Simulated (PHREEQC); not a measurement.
Part of a PHREEQC output (ion-association model, wateq4f.dat) (species under 1e-09 mol/kgw left out):

```
Initial solution 1.

-----------------------------Solution composition------------------------------

	Elements           Molality       Moles

	Al                2.388e-05   2.388e-05
	Br                1.317e-04   1.317e-04
	Ca                5.174e-04   5.174e-04
	Cl                1.354e-03   1.354e-03
	Cu(2)             7.158e-07   7.158e-07
	K                 6.482e-04   6.482e-04
	Mg                1.154e-03   1.154e-03
	Na                1.595e-03   1.595e-03
	S(6)              1.731e-02   1.731e-02
	Zn                1.065e-04   1.065e-04

----------------------------Description of solution----------------------------

                                       pH  =   1.820
                                       pe  =   8.200
                        Activity of water  =   0.999
                 Ionic strength (mol/kgw)  =   3.439e-02
                       Mass of water (kg)  =   1.000e+00
                 Total alkalinity (eq/kg)  =  -2.527e-02
                       Temperature (°C)  =  25.00
                  Electrical balance (eq)  =  -4.967e-03
 Percent error, 100*(Cat-|An|)/(Cat+|An|)  = -10.16
                               Iterations  =   8
                                  Total H  = 1.110377e+02
                                  Total O  = 5.557547e+01

----------------------------Distribution of species----------------------------

                                               Log       Log       Log    mole V
   Species          Molality    Activity  Molality  Activity     Gamma  cm³/mol

   H+              1.742e-02   1.514e-02    -1.759    -1.820    -0.061      0.00
   H2O             5.551e+01   9.993e-01     1.744    -0.000     0.000     18.07
Al            2.388e-05
   AlSO4+          1.762e-05   1.485e-05    -4.754    -4.828    -0.074     (0)
   Al+3            3.713e-06   1.047e-06    -5.430    -5.980    -0.550     (0)
   Al(SO4)2-       2.500e-06   2.107e-06    -5.602    -5.676    -0.074     (0)
   AlHSO4+2        3.960e-08   1.993e-08    -7.402    -7.700    -0.298     (0)
   AlOH+2          1.323e-09   6.866e-10    -8.879    -9.163    -0.285     (0)
Br            1.317e-04
   Br-             1.317e-04   1.109e-04    -3.881    -3.955    -0.075     (0)
   ZnBr+           1.223e-09   1.030e-09    -8.913    -8.987    -0.075     (0)
Ca            5.174e-04
   Ca+2            3.426e-04   1.780e-04    -3.465    -3.750    -0.284     (0)
   CaSO4           1.581e-04   1.593e-04    -3.801    -3.798     0.003     (0)
   CaHSO4+         1.677e-05   1.413e-05    -4.775    -4.850    -0.075     (0)
Cl            1.354e-03
   Cl-             1.353e-03   1.132e-03    -2.869    -2.946    -0.077     (0)
   ZnCl+           1.282e-07   1.076e-07    -6.892    -6.968    -0.076     (0)
Cu(2)         7.158e-07
   Cu+2            4.829e-07   2.552e-07    -6.316    -6.593    -0.277     (0)
   CuSO4           2.319e-07   2.337e-07    -6.635    -6.631     0.003     (0)
K             6.482e-04
   K+              6.287e-04   5.260e-04    -3.202    -3.279    -0.077     (0)
   KSO4-           1.953e-05   1.658e-05    -4.709    -4.780    -0.071     (0)
Mg            1.154e-03
   Mg+2            7.434e-04   3.933e-04    -3.129    -3.405    -0.276     (0)
   MgSO4           4.104e-04   4.136e-04    -3.387    -3.383     0.003     (0)
Na            1.595e-03
   Na+             1.560e-03   1.317e-03    -2.807    -2.880    -0.073     (0)
   NaSO4-          3.489e-05   2.962e-05    -4.457    -4.528    -0.071     (0)
S(6)          1.731e-02
   SO4-2           8.775e-03   4.486e-03    -2.057    -2.348    -0.291     (0)
   HSO4-           7.832e-03   6.602e-03    -2.106    -2.180    -0.074     (0)
   MgSO4           4.104e-04   4.136e-04    -3.387    -3.383     0.003     (0)
   CaSO4           1.581e-04   1.593e-04    -3.801    -3.798     0.003     (0)
   ZnSO4           3.685e-05   3.714e-05    -4.434    -4.430     0.003     (0)
   NaSO4-          3.489e-05   2.962e-05    -4.457    -4.528    -0.071     (0)
   KSO4-           1.953e-05   1.658e-05    -4.709    -4.780    -0.071     (0)
   AlSO4+          1.762e-05   1.485e-05    -4.754    -4.828    -0.074     (0)
   CaHSO4+         1.677e-05   1.413e-05    -4.775    -4.850    -0.075     (0)
   Zn(SO4)2-2      2.691e-06   1.354e-06    -5.570    -5.868    -0.298     (0)
   Al(SO4)2-       2.500e-06   2.107e-06    -5.602    -5.676    -0.074     (0)
   CuSO4           2.319e-07   2.337e-07    -6.635    -6.631     0.003     (0)
   AlHSO4+2        3.960e-08   1.993e-08    -7.402    -7.700    -0.298     (0)
Zn            1.065e-04
   Zn+2            6.684e-05   3.532e-05    -4.175    -4.452    -0.277     (0)
   ZnSO4           3.685e-05   3.714e-05    -4.434    -4.430     0.003     (0)
   Zn(SO4)2-2      2.691e-06   1.354e-06    -5.570    -5.868    -0.298     (0)
   ZnCl+           1.282e-07   1.076e-07    -6.892    -6.968    -0.076     (0)
   ZnBr+           1.223e-09   1.030e-09    -8.913    -8.987    -0.075     (0)

------------------------------Saturation indices-------------------------------

  Phase               SI** log IAP   log K(298 K,   1 atm)

  Al(OH)3(a)      -11.32     -0.52   10.80  Al(OH)3
  AlumK            -8.79    -13.96   -5.17  KAl(SO4)2:12H2O
  Alunite         -13.60    -15.00   -1.40  KAl3(SO4)2(OH)6
  Antlerite       -23.14    -14.85    8.29  Cu3(OH)4SO4
  Atacamite       -18.01    -10.67    7.34  Cu2(OH)3Cl
  Basaluminite    -30.77     -8.07   22.70  Al4(OH)10SO4
  Bianchite        -5.04     -6.80   -1.76  ZnSO4:6H2O
  Boehmite         -9.10     -0.52    8.58  AlOOH
  Brochantite     -33.14    -17.80   15.34  Cu4(OH)6SO4
  Brucite         -16.61      0.23   16.84  Mg(OH)2
  Chalcanthite     -6.30     -8.94   -2.64  CuSO4:5H2O
  Cu(OH)2         -11.59     -2.95    8.64  Cu(OH)2
  CuOCuSO4        -23.42    -11.89   11.53  CuO:CuSO4
  CuSO4           -11.95     -8.94    3.01  CuSO4
  Diaspore         -7.40     -0.52    6.88  AlOOH
  Epsomite         -3.62     -5.76   -2.14  MgSO4:7H2O
  Gibbsite         -8.63     -0.52    8.11  Al(OH)3
  Goslarite        -4.84     -6.80   -1.96  ZnSO4:7H2O
  Gypsum           -1.52     -6.10   -4.58  CaSO4:2H2O
  H2(g)           -20.04    -23.19   -3.15  H2
  H2O(g)           -1.51     -0.00    1.51  H2O
  Halite           -7.41     -5.83    1.58  NaCl
  Jurbanite        -3.28     -6.51   -3.23  AlOHSO4
  Langite         -34.59    -17.80   16.79  Cu4(OH)6SO4:H2O
  Melanothallite  -16.22    -12.49    3.73  CuCl2
  Mirabilite       -7.00     -8.11   -1.11  Na2SO4:10H2O
  O2(g)           -43.11    -46.00   -2.89  O2
  Portlandite     -22.91     -0.11   22.80  Ca(OH)2
  Tenorite        -10.57     -2.95    7.62  CuO
  Thenardite       -7.93     -8.11   -0.18  Na2SO4
  Zincite(c)      -11.95     -0.81   11.14  ZnO
  Zincosite        -9.81     -6.80    3.01  ZnSO4
  Zn(OH)2-a       -13.26     -0.81   12.45  Zn(OH)2
  Zn(OH)2-b       -12.56     -0.81   11.75  Zn(OH)2
  Zn(OH)2-c       -13.01     -0.81   12.20  Zn(OH)2
  Zn(OH)2-e       -12.31     -0.81   11.50  Zn(OH)2
  Zn(OH)2-g       -12.52     -0.81   11.71  Zn(OH)2
  Zn2(OH)2SO4     -15.11     -7.61    7.50  Zn2(OH)2SO4
  Zn2(OH)3Cl      -21.59     -6.39   15.20  Zn2(OH)3Cl
  Zn3O(SO4)2      -33.43    -14.41   19.02  ZnO:2ZnSO4
  Zn4(OH)6SO4     -37.64     -9.24   28.40  Zn4(OH)6SO4
  Zn5(OH)8Cl2     -52.09    -13.59   38.50  Zn5(OH)8Cl2
  ZnBr2:2H2O      -17.57    -12.36    5.21  ZnBr2:2H2O
  ZnCl2           -17.37    -10.34    7.03  ZnCl2
  ZnMetal         -46.61    -20.85   25.76  Zn
  ZnO(a)          -12.12     -0.81   11.31  ZnO
  ZnSO4:H2O        -6.23     -6.80   -0.57  ZnSO4:H2O

**For a gas, SI = log10(fugacity). Fugacity = pressure * phi / 1 atm.
  For ideal gases, phi = 1.
```

Q: What share of the Zn does its main species hold, and what mean charge does dissolved Zn carry?

A: Zn+2 holds 63 % of the Zn; over all its species the charge per Zn is 1.21.

Precipitation was switched off in this run. Rows of some solids may be left out of the saturation table.
